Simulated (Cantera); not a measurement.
Mixture: 13.3 % C₂H₄, 22.3 % O₂, 64.4 % N₂, equivalence ratio 1.8, at 10.0 bar, adiabatic and at constant volume. Ignition delay is the time to a rise of 400 K.

Model: GRI-Mech 3.0 (53 species, 325 reactions), integrated in Cantera. GRI-Mech 3.0 was tuned for natural gas; its chemistry of ethylene as a main component is partial and can be far from experiment.

Problem. Predict: delay at 1000 K; delay at 1050 K; delay at 1100 K; delay at 1150 K; delay at 1200 K; delay at 1250 K; delay at 1300 K; apparent activation energy between 1200 and 1300 K.

Solution. 
```
Item                                                     Value
--------------------------------------------------  ----------
delay at 1000 K                                        55.0 ms
delay at 1050 K                                        23.1 ms
delay at 1100 K                                        8.54 ms
delay at 1150 K                                        2.81 ms
delay at 1200 K                                       0.841 ms
delay at 1250 K                                       0.251 ms
delay at 1300 K                                        83.8 µs
apparent activation energy between 1200 and 1300 K  300 kJ/mol
```
